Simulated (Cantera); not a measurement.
Reactions in the system C-H-O-Ti

Source: NASA polynomial tables (part measured, part estimated), evaluated in Cantera. Values are per mole of reaction as written; species without (g) are pure solids or liquids, kept so even where they would boil at 1 bar. TiC, TiO: taken at fixed stoichiometry.

Ti + OH(g) ⇌ TiO(g) + H(g)

| T (K) | ΔH° (kJ) | ΔS° (J/K) | ΔG° (kJ) | log10 K |
|---|---|---|---|---|
| 548 | 232.7 | 132.9 | 159.9 | -15.24 |
| 598 | 232.7 | 132.9 | 153.2 | -13.38 |
| 648 | 232.6 | 132.8 | 146.6 | -11.82 |
| 698 | 232.6 | 132.7 | 140.0 | -10.47 |
| 748 | 232.5 | 132.6 | 133.3 | -9.31 |
| 798 | 232.4 | 132.5 | 126.7 | -8.29 |
| 848 | 232.3 | 132.3 | 120.1 | -7.40 |
| 898 | 232.1 | 132.2 | 113.5 | -6.60 |
| 948 | 232.0 | 132.0 | 106.9 | -5.89 |
| 998 | 231.7 | 131.7 | 100.3 | -5.25 |
| 1048 | 231.4 | 131.4 | 93.7 | -4.67 |

C₂H₂(g) + TiO ⇌ TiC + C + H₂O(g)

```tsv
T (K)	ΔH° (kJ)	ΔS° (J/K)	ΔG° (kJ)	log10 K
548	-113.5	-21.9	-101.5	9.67
598	-113.9	-22.7	-100.4	8.77
648	-114.3	-23.3	-99.2	8.00
698	-114.8	-24.0	-98.0	7.34
748	-115.2	-24.6	-96.8	6.76
798	-115.7	-25.2	-95.6	6.26
848	-116.2	-25.8	-94.3	5.81
898	-116.8	-26.5	-93.0	5.41
948	-117.4	-27.1	-91.7	5.05
998	-118.0	-27.8	-90.3	4.73
1048	-118.7	-28.4	-88.9	4.43
```
